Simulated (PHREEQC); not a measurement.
A solution holds 0.29 mol KOH, 0.29 mol Fe(NO3)3, 0.00048 mol CO2 and 0.014 mol NaHCO3 per kg of water, at 20 °C. Closed to the air; pH follows from the charge balance.

The numbers come from PHREEQC with the ion-association model, wateq4f.dat.

Problem. Give the saturation index SI = log(IAP/K) of Goethite (FeOOH), Fe(OH)3(a) (Fe(OH)3), before anything precipitates. Which could form?

Solution. Goethite +7.30; Fe(OH)3(a) +1.58. Supersaturated: Goethite, Fe(OH)3(a). (pH 3.06.)

The ionic strength is past about 0.7 mol/kgw, beyond the range of this activity model, so the values are rough.

A positive SI says that a solid can form, not how fast.
